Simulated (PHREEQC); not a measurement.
Predominance of As at 40 °C: total As 1e-06 mol/kgw, F 0.005, in an inert sodium salt; pH is set by adding NaOH or an inert acid, and the ionic strength runs from 0.016 to 0.46 mol/kgw over the map. No CO2 enters from the air. The second axis is pe, inside the stability field of water, with full redox equilibrium. Solids allowed: Arsenolite, As_native. Others were left out.  Each point names the form that holds most of the As.

The numbers come from PHREEQC with the ion-association model, wateq4f.dat.

### Question
At pe = -10, how does the predominant form change with pH (grid from 11 to 13, step 1)?

### Answer
As_native (solid) at pH 11; H2AsO3- at pH 12; AsO4-3 at pH 13.

### Question
At pe = 8, how does the predominant form change with pH (grid from 1 to 11, step 1)?

### Answer
H3AsO3 (aq) at pH 1; H3AsO4 (aq) at pH 2; H2AsO4- at pH 3 to 6; HAsO4-2 at pH 7 to 11.

Phases and species missing from the database can't appear, and slow reactions may keep a real system off this map. Away from 25 °C the constants follow the database's enthalpies or fits; those with neither stay at their 25 °C values.
